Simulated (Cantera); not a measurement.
Cantera with NASA thermochemical tables; ideal gases at 1 bar, condensed phases pure. Values are per mole of reaction as written; species without (g) are pure solids or liquids, kept so even where they would boil at 1 bar.

3 SrO + N₂O(g) = 2 NO₂(g) + 3 Sr, with ΔH° = 1762.9 kJ and ΔS° = 258.6 J/K at 300 K.

Task: How far is the shortcut ΔG° ≈ ΔH°(300 K) − T·ΔS°(300 K) from the full temperature-dependent value at 450, 600, 750, 900, 1050, 1200, 1350, 1500 K?

Result: 
```json
[
 {"T (K)": "450", "shortcut (kJ)": "1646.5", "full (kJ)": "1647.2", "difference (kJ)": "-0.7", "difference in log10 K": "0.08", "condensed phases": "SrO(s), Sr(s)"},
 {"T (K)": "600", "shortcut (kJ)": "1607.7", "full (kJ)": "1610.3", "difference (kJ)": "-2.6", "difference in log10 K": "0.23", "condensed phases": "SrO(s), Sr(s)"},
 {"T (K)": "750", "shortcut (kJ)": "1568.9", "full (kJ)": "1574.4", "difference (kJ)": "-5.5", "difference in log10 K": "0.38", "condensed phases": "SrO(s), Sr(s)"},
 {"T (K)": "900", "shortcut (kJ)": "1530.1", "full (kJ)": "1538.9", "difference (kJ)": "-8.7", "difference in log10 K": "0.51", "condensed phases": "SrO(s), Sr(s)"},
 {"T (K)": "1050", "shortcut (kJ)": "1491.3", "full (kJ)": "1503.6", "difference (kJ)": "-12.2", "difference in log10 K": "0.61", "condensed phases": "SrO(s), Sr(l)"},
 {"T (K)": "1200", "shortcut (kJ)": "1452.5", "full (kJ)": "1465.3", "difference (kJ)": "-12.8", "difference in log10 K": "0.56", "condensed phases": "SrO(s), Sr(l)"},
 {"T (K)": "1350", "shortcut (kJ)": "1413.8", "full (kJ)": "1427.3", "difference (kJ)": "-13.6", "difference in log10 K": "0.53", "condensed phases": "SrO(s), Sr(l)"},
 {"T (K)": "1500", "shortcut (kJ)": "1375.0", "full (kJ)": "1389.5", "difference (kJ)": "-14.6", "difference in log10 K": "0.51", "condensed phases": "SrO(s), Sr(l)"}
]
```
The shortcut ignores heat capacities and the phase changes listed.
